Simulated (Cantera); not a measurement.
# SiH4 + O3 + N2 (silicon oxide and oxynitride deposition)

A closed system holds: 1 mol SiH4, a varied amount of O3, 8.3 mol N2, equilibrated at 7.50 Torr.

Equilibrium computed with Cantera from the NASA thermochemical tables; the gas is ideal and each condensed phase is pure. Candidate condensed phases: H2O, Si, SiO2, Si2N2O, Si3N4; 35 gas species. N2 is the only nitrogen source here; it is nearly inert below about 1500 K, so the nitride shown seldom forms there in practice. Mutual solubility and eutectic melting of coexisting phases are not modelled. The tables hold silica as quartz up to 1696 K and as liquid above; real silica turns to tridymite and cristobalite and melts near 1996 K. Kinetics and transport are ignored.

Stable condensed phases:

```
T in K \ n(O3) in mol
         0.064 0.087  0.12  0.16  0.22   0.3  0.41  0.56  0.77
   1750      A     A     A     A     B     B     C     C     C
   1725      A     A     A     A     B     B     C     C     C
   1700      A     A     A     A     B     B     C     C     C
   1675      A     A     A     A     B     B     C     C     C
   1650      A     A     A     A     B     D     D     C     C
   1625      A     A     A     A     D     D     D     D     C
   1600      A     A     A     A     D     D     D     D     C
   1575      A     A     A     A     D     D     D     D     C
   1550      A     A     A     A     D     D     D     D     C
   1525      A     A     A     A     D     D     D     D     C
   1500      A     A     A     A     D     D     D     D     C
   1475      A     A     A     A     D     D     D     D     C
   1450      A     A     A     A     D     D     D     D     C
   1425      A     A     A     A     D     D     D     D     C
```

A: Si2N2O + Si3N4; B: Si2N2O; C: SiO2; D: SiO2 + Si2N2O.
